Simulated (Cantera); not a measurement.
Cantera with NASA thermochemical tables; ideal gases at 1 bar, condensed phases pure. Values are per mole of reaction as written; species without (g) are pure solids or liquids, kept so even where they would boil at 1 bar.

**Question.** Between 2148 and 2673 K, where is each reaction favourable under standard conditions?
- 2 BCl3(g) + BF3(g) + O3(g) ⇌ B3O3F3(g) + 6 Cl(g)
- B2O3 ⇌ O3(g) + 2 B
- 9 Cl2(g) + 3 B2O2(g) ⇌ 2 O3(g) + 6 BCl3(g)

**Answer.** 
- 2 BCl3(g) + BF3(g) + O3(g) ⇌ B3O3F3(g) + 6 Cl(g): ΔG° is -470 kJ at 2148 K and -638 kJ at 2673 K; it stays negative (K > 1). ΔH° is 216 kJ and ΔS° 319 J/K at 2673 K.
- B2O3 ⇌ O3(g) + 2 B: ΔG° is 1065 kJ at 2148 K and 978 kJ at 2673 K; it stays positive (K < 1). ΔH° is 1471 kJ and ΔS° 185 J/K at 2673 K.
- 9 Cl2(g) + 3 B2O2(g) ⇌ 2 O3(g) + 6 BCl3(g): ΔG° is 328 kJ at 2148 K and 585 kJ at 2673 K; it stays positive (K < 1). ΔH° is -711 kJ and ΔS° -485 J/K at 2673 K.
